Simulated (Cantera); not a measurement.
**Adiabatic ignition**

An adiabatic, constant-pressure homogeneous reactor starts with 16.4 % CH4, 0.654 % H2, 17.3 % O2, 65.4 % N2, 0.262 % C2H6, equivalence ratio 2.0, at 1498 K and 3.95 atm.

Model: GRI-Mech 3.0 (53 species, 325 reactions), integrated in Cantera.

```
t (s)     T (K)     x CH4     x H2     x O2     x HCO   x H2O2    x CH2O
--------  -----  --------  -------  -------  --------  -------  --------
3.00e-6    1498     0.164  0.00654    0.173  9.89e-12  6.17e-8   6.86e-7
1.33e-5    1498     0.163  0.00655    0.173  5.47e-10  4.67e-7   1.72e-5
5.91e-5    1500     0.163  0.00670    0.173   2.38e-8  1.36e-6  0.000334
0.000262   1568     0.146   0.0123    0.161   1.19e-6  1.19e-5   0.00339
0.00116    2558  1.46e-10    0.155  1.16e-5   4.25e-7  7.23e-9   3.15e-8
0.00516    2559  1.43e-10    0.155  1.17e-5   4.25e-7  7.27e-9   3.15e-8
0.0229     2559  1.42e-10    0.155  1.17e-5   4.25e-7  7.28e-9   3.15e-8
0.102      2559  1.42e-10    0.155  1.17e-5   4.25e-7  7.28e-9   3.15e-8
0.451      2559  1.42e-10    0.155  1.17e-5   4.25e-7  7.28e-9   3.15e-8
2.00       2559  1.42e-10    0.155  1.17e-5   4.25e-7  7.28e-9   3.15e-8
```
x: mole fraction; the columns are a selection and need not sum to one.

```yaml
time_of_steepest_temperature_rise: 0.338 ms
temperature at 2.00 s: 2559 K
equilibrium_temperature: 2559 K
x(CH4) at 2.00 s: 1.42e-10 (gas-phase equilibrium 1.60e-10)
x(H2) at 2.00 s: 0.155 (gas-phase equilibrium 0.155)
x(O2) at 2.00 s: 1.17e-5 (gas-phase equilibrium 1.17e-5)
```
